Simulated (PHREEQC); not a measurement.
PHREEQC input (ion-association model, wateq4f.dat):

```
SOLUTION 1
  temp 25
  units mol/kgw
  pH 7 charge
  N(5) 0.104
  Ni 0.052
  Na 0.0199
  S(6) 0.018
END
```

Output (species under 1e-10 mol/kgw left out):

```
Initial solution 1.

-----------------------------Solution composition------------------------------

	Elements           Molality       Moles

	N(5)              1.040e-01   1.040e-01
	Na                1.990e-02   1.990e-02
	Ni                5.200e-02   5.200e-02
	S(6)              1.800e-02   1.800e-02

----------------------------Description of solution----------------------------

                                       pH  =   1.988      Charge balance
                                       pe  =   4.000
                        Activity of water  =   0.997
                 Ionic strength (mol/kgw)  =   1.767e-01
                       Mass of water (kg)  =   1.000e+00
                 Total alkalinity (eq/kg)  =  -1.610e-02
                       Temperature (°C)  =  25.00
                  Electrical balance (eq)  =   2.427e-11
 Percent error, 100*(Cat-|An|)/(Cat+|An|)  =   0.00
                               Iterations  =   9
                                  Total H  = 1.110285e+02
                                  Total O  = 5.589022e+01

----------------------------Distribution of species----------------------------

                                               Log       Log       Log    mole V
   Species          Molality    Activity  Molality  Activity     Gamma  cm³/mol

   H+              1.282e-02   1.029e-02    -1.892    -1.988    -0.096      0.00
   H2O             5.551e+01   9.966e-01     1.744    -0.001     0.000     18.07
N(5)          1.040e-01
   NO3-            1.040e-01   7.336e-02    -0.983    -1.135    -0.152     (0)
Na            1.990e-02
   Na+             1.966e-02   1.475e-02    -1.706    -1.831    -0.125     (0)
   NaSO4-          2.372e-04   1.788e-04    -3.625    -3.748    -0.123     (0)
Ni            5.200e-02
   Ni+2            4.543e-02   1.451e-02    -1.343    -1.838    -0.496     (0)
   NiSO4           6.571e-03   6.844e-03    -2.182    -2.165     0.018     (0)
   Ni(SO4)2-2      2.783e-06   8.890e-07    -5.555    -6.051    -0.496     (0)
   NiOH+           2.581e-10   1.941e-10    -9.588    -9.712    -0.124     (0)
S(6)          1.800e-02
   SO4-2           7.906e-03   2.419e-03    -2.102    -2.616    -0.514     (0)
   NiSO4           6.571e-03   6.844e-03    -2.182    -2.165     0.018     (0)
   HSO4-           3.280e-03   2.419e-03    -2.484    -2.616    -0.132     (0)
   NaSO4-          2.372e-04   1.788e-04    -3.625    -3.748    -0.123     (0)
   Ni(SO4)2-2      2.783e-06   8.890e-07    -5.555    -6.051    -0.496     (0)

------------------------------Saturation indices-------------------------------

  Phase               SI** log IAP   log K(298 K,   1 atm)

  Bunsenite       -10.31      2.14   12.45  NiO
  H2(g)           -11.98    -15.13   -3.15  H2
  H2O(g)           -1.51     -0.00    1.51  H2O
  Mirabilite       -5.18     -6.29   -1.11  Na2SO4:10H2O
  Morenosite       -2.11     -4.47   -2.36  NiSO4:7H2O
  Ni(OH)2          -8.67      2.13   10.80  Ni(OH)2
  Ni4(OH)6SO4     -30.05      1.95   32.00  Ni4(OH)6SO4
  O2(g)           -59.24    -62.13   -2.89  O2
  Retgersite       -2.42     -4.46   -2.04  NiSO4:6H2O
  Thenardite       -6.10     -6.28   -0.18  Na2SO4

**For a gas, SI = log10(fugacity). Fugacity = pressure * phi / 1 atm.
  For ideal gases, phi = 1.
```

No solid was allowed to form. Rows of some solids may be left out of the saturation table. The pe isn't typed and stays at its default of 4, so the indices of metals, sulfur and redox gases mean little.
